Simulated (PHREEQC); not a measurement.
Part of a PHREEQC output (ion-association model, wateq4f.dat) (species under 1e-09 mol/kgw left out):

```
Initial solution 1.

-----------------------------Solution composition------------------------------

	Elements           Molality       Moles

	Cl                5.400e-01   5.400e-01
	Na                3.400e-01   3.400e-01
	Ni                3.700e-02   3.700e-02
	S(6)              2.070e-01   2.070e-01
	Zn                2.700e-01   2.700e-01

----------------------------Description of solution----------------------------

                                       pH  =   4.401      Charge balance
                                       pe  =   4.000
                        Activity of water  =   0.979
                 Ionic strength (mol/kgw)  =   9.622e-01
                       Mass of water (kg)  =   1.000e+00
                 Total alkalinity (eq/kg)  =  -9.800e-05
                       Temperature (°C)  =  10.00
                  Electrical balance (eq)  =  -4.909e-16
 Percent error, 100*(Cat-|An|)/(Cat+|An|)  =  -0.00
                               Iterations  =   8
                                  Total H  = 1.110125e+02
                                  Total O  = 5.633442e+01

----------------------------Distribution of species----------------------------

                                               Log       Log       Log    mole V
   Species          Molality    Activity  Molality  Activity     Gamma  cm³/mol

   H+              5.303e-05   3.969e-05    -4.275    -4.401    -0.126      0.00
   H2O             5.551e+01   9.795e-01     1.744    -0.009     0.000     18.02
Cl            5.400e-01
   Cl-             4.882e-01   2.969e-01    -0.311    -0.527    -0.216     (0)
   ZnCl+           2.185e-02   1.334e-02    -1.661    -1.875    -0.214     (0)
   NiCl+           6.092e-03   4.808e-03    -2.215    -2.318    -0.103     (0)
   NiCl2           4.153e-03   5.183e-03    -2.382    -2.285     0.096     (0)
   ZnCl2           3.119e-03   3.893e-03    -2.506    -2.410     0.096     (0)
   ZnCl3-          1.932e-03   1.180e-03    -2.714    -2.928    -0.214     (0)
   ZnCl4-2         8.740e-04   1.549e-04    -3.059    -3.810    -0.751     (0)
   ZnOHCl          6.513e-06   8.128e-06    -5.186    -5.090     0.096     (0)
Na            3.400e-01
   Na+             3.217e-01   2.320e-01    -0.493    -0.635    -0.142     (0)
   NaSO4-          1.827e-02   1.210e-02    -1.738    -1.917    -0.179     (0)
Ni            3.700e-02
   Ni+2            1.662e-02   6.446e-03    -1.779    -2.191    -0.411     (0)
   NiSO4           1.011e-02   1.262e-02    -1.995    -1.899     0.096     (0)
   NiCl+           6.092e-03   4.808e-03    -2.215    -2.318    -0.103     (0)
   NiCl2           4.153e-03   5.183e-03    -2.382    -2.285     0.096     (0)
   Ni(SO4)2-2      2.303e-05   8.933e-06    -4.638    -5.049    -0.411     (0)
   NiOH+           9.166e-09   7.234e-09    -8.038    -8.141    -0.103     (0)
S(6)          2.070e-01
   SO4-2           7.092e-02   1.150e-02    -1.149    -1.939    -0.790     (0)
   ZnSO4           6.409e-02   7.999e-02    -1.193    -1.097     0.096     (0)
   Zn(SO4)2-2      2.178e-02   8.447e-03    -1.662    -2.073    -0.411     (0)
   NaSO4-          1.827e-02   1.210e-02    -1.738    -1.917    -0.179     (0)
   NiSO4           1.011e-02   1.262e-02    -1.995    -1.899     0.096     (0)
   HSO4-           5.184e-05   3.269e-05    -4.285    -4.486    -0.200     (0)
   Ni(SO4)2-2      2.303e-05   8.933e-06    -4.638    -5.049    -0.411     (0)
Zn            2.700e-01
   Zn+2            1.564e-01   3.350e-02    -0.806    -1.475    -0.669     (0)
   ZnSO4           6.409e-02   7.999e-02    -1.193    -1.097     0.096     (0)
   ZnCl+           2.185e-02   1.334e-02    -1.661    -1.875    -0.214     (0)
   Zn(SO4)2-2      2.178e-02   8.447e-03    -1.662    -2.073    -0.411     (0)
   ZnCl2           3.119e-03   3.893e-03    -2.506    -2.410     0.096     (0)
   ZnCl3-          1.932e-03   1.180e-03    -2.714    -2.928    -0.214     (0)
   ZnCl4-2         8.740e-04   1.549e-04    -3.059    -3.810    -0.751     (0)
   ZnOHCl          6.513e-06   8.128e-06    -5.186    -5.090     0.096     (0)
   ZnOH+           3.466e-07   2.735e-07    -6.460    -6.563    -0.103     (0)

------------------------------Saturation indices-------------------------------

  Phase               SI** log IAP   log K(283 K,   1 atm)

  Bianchite        -1.71     -3.47   -1.76  ZnSO4:6H2O
  Bunsenite        -6.78      6.60   13.38  NiO
  Goslarite        -1.39     -3.48   -2.09  ZnSO4:7H2O
  H2(g)           -16.80    -19.88   -3.08  H2
  H2O(g)           -1.93     -0.01    1.92  H2O
  Halite           -2.71     -1.16    1.55  NaCl
  Mirabilite       -1.45     -3.30   -1.85  Na2SO4:10H2O
  Morenosite       -1.72     -4.19   -2.47  NiSO4:7H2O
  Ni(OH)2          -3.02      6.59    9.62  Ni(OH)2
  Ni4(OH)6SO4     -16.35     15.65   32.00  Ni4(OH)6SO4
  O2(g)           -54.96    -57.73   -2.77  O2
  Retgersite       -2.10     -4.18   -2.08  NiSO4:6H2O
  Thenardite       -3.05     -3.21   -0.16  Na2SO4
  Zincite(c)       -4.67      7.32   11.99  ZnO
  Zincosite        -7.17     -3.41    3.76  ZnSO4
  Zn(OH)2-a        -5.14      7.31   12.45  Zn(OH)2
  Zn(OH)2-b        -4.44      7.31   11.75  Zn(OH)2
  Zn(OH)2-c        -4.89      7.31   12.20  Zn(OH)2
  Zn(OH)2-e        -4.19      7.31   11.50  Zn(OH)2
  Zn(OH)2-g        -4.40      7.31   11.71  Zn(OH)2
  Zn2(OH)2SO4      -3.60      3.90    7.50  Zn2(OH)2SO4
  Zn2(OH)3Cl       -5.50      9.70   15.20  Zn2(OH)3Cl
  Zn3O(SO4)2      -20.94      0.49   21.43  ZnO:2ZnSO4
  Zn4(OH)6SO4      -9.89     18.51   28.40  Zn4(OH)6SO4
  Zn5(OH)8Cl2     -11.79     26.71   38.50  Zn5(OH)8Cl2
  ZnCl2           -10.24     -2.53    7.71  ZnCl2
  ZnMetal         -36.66     -9.47   27.19  Zn
  ZnO(a)           -3.99      7.32   11.31  ZnO
  ZnSO4:H2O        -3.27     -3.42   -0.16  ZnSO4:H2O

**For a gas, SI = log10(fugacity). Fugacity = pressure * phi / 1 atm.
  For ideal gases, phi = 1.
```

What share of the Na does its main species hold, and what mean charge does dissolved Na carry?

Na+ holds 95 % of the Na; over all its species the charge per Na is 0.89.

No solid was allowed to form. The ionic strength is past about 0.7 mol/kgw, beyond the range of this activity model, so the values are rough. Species that the database lacks are ignored. At this temperature some constants are extrapolated from 25 °C, and those without enthalpy data are left unchanged. Rows of some solids may be left out of the saturation table. The pe isn't typed and stays at its default of 4, so the indices of metals, sulfur and redox gases mean little. Solids whose constants lack an enthalpy keep their 25 °C log K in the table.
